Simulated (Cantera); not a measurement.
## Reactions in the system Hg-N-O

Standard-state values (1 bar) from the NASA 1993 polynomials, evaluated with Cantera. Values are per mole of reaction as written; species without (g) are pure solids or liquids, kept so even where they would boil at 1 bar.

HgO = Hg(g) + O(g)

```csv
T (K),ΔH° (kJ),ΔS° (J/K),ΔG° (kJ),log10 K
425,400.8,264.3,288.5,-35.45
500,400.2,262.9,268.7,-28.07
575,399.4,261.4,249.0,-22.62
650,398.4,259.9,229.5,-18.44
725,397.4,258.4,210.1,-15.13
800,396.2,256.9,190.7,-12.45
875,395.0,255.4,171.5,-10.24
950,393.7,254.0,152.4,-8.38
```

Hg(g) + 2 NO(g) = N2O(g) + HgO

```tsv
T (K)	ΔH° (kJ)	ΔS° (J/K)	ΔG° (kJ)	log10 K
425	-252.2	-303.7	-123.1	15.13
500	-251.1	-301.4	-100.4	10.49
575	-249.8	-299.0	-77.9	7.08
650	-248.4	-296.6	-55.6	4.47
725	-246.7	-294.2	-33.4	2.41
800	-245.0	-292.0	-11.4	0.75
875	-243.2	-289.8	10.4	-0.62
950	-241.3	-287.7	32.0	-1.76
```
